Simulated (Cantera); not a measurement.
Input (Python, Cantera) and output of one run.

```python
import numpy as np
import cantera as ct

gas_names = """
    NO N
""".split()
cond_names = """
    NbO(s) NbO(L) Nb2O5(s) Nb2O5(L)
""".split()


def load(file, names, dense=False):
    # The tables refer to 1 bar. Condensed volumes are neglected.
    table = {s.name: s for s in ct.Species.list_from_file(file)}
    out = []
    for n in names:
        d = dict(table[n].input_data)
        d["thermo"] = dict(d["thermo"], **{"reference-pressure": 1e5})
        if dense:
            d["equation-of-state"] = {"model": "constant-volume", "density": "1e6 g/cm^3"}
        out.append(ct.Species.from_dict(d))
    return out


species = {s.name: s for s in load("nasa_gas.yaml", gas_names) + load("nasa_condensed.yaml", cond_names)}
# Each term lists the table entries of one substance; the one whose range holds T is used.
reactions = {
    '2 NbO + 3 NO(g) = 3 N(g) + Nb2O5':
        [(-2, ['NbO(s)', 'NbO(L)']), (-3, ['NO']), (3, ['N']), (1, ['Nb2O5(s)', 'Nb2O5(L)'])],
}


def pick(names, T):
    return next(species[n] for n in names if species[n].thermo.min_temp <= T <= species[n].thermo.max_temp)


results = []
for label, terms in reactions.items():
    print(label)
    print("     T/K   dH/kJ  dS/(J/K)   dG/kJ   log10 K")
    for T in [523, 673, 823, 973, 1123, 1273, 1423, 1573, 1723, 1873]:
        used = [(nu, pick(names, T)) for nu, names in terms]
        dH = sum(nu * s.thermo.h(T) for nu, s in used) / 1e6
        dS = sum(nu * s.thermo.s(T) for nu, s in used) / 1e3
        dG = dH - T * dS / 1e3
        logK = -dG * 1e6 / (ct.gas_constant * T * np.log(10))
        results.append((label, T, dH, dS, dG, logK, [s.name for _, s in used]))
        print(f"{T:8g} {dH:8.1f} {dS:8.1f} {dG:8.1f} {logK:8.2f}")
```

It prints:

```
2 NbO + 3 NO(g) = 3 N(g) + Nb2O5
     T/K   dH/kJ  dS/(J/K)   dG/kJ   log10 K
     523     90.6   -110.9    148.6   -14.84
     673     95.8   -102.1    164.5   -12.77
     823    101.1    -95.0    179.3   -11.38
     973    106.3    -89.2    193.1   -10.36
    1123    111.1    -84.6    206.1    -9.59
    1273    115.6    -80.8    218.5    -8.97
    1423    119.8    -77.7    230.4    -8.46
    1573    123.5    -75.2    241.8    -8.03
    1723    126.7    -73.3    253.0    -7.67
    1873    239.0    -10.4    258.6    -7.21
```

Source: NASA polynomial tables (part measured, part estimated), evaluated in Cantera. NbO: taken at fixed stoichiometry. Condensed species are held in their standard states even where they would react or evaporate.
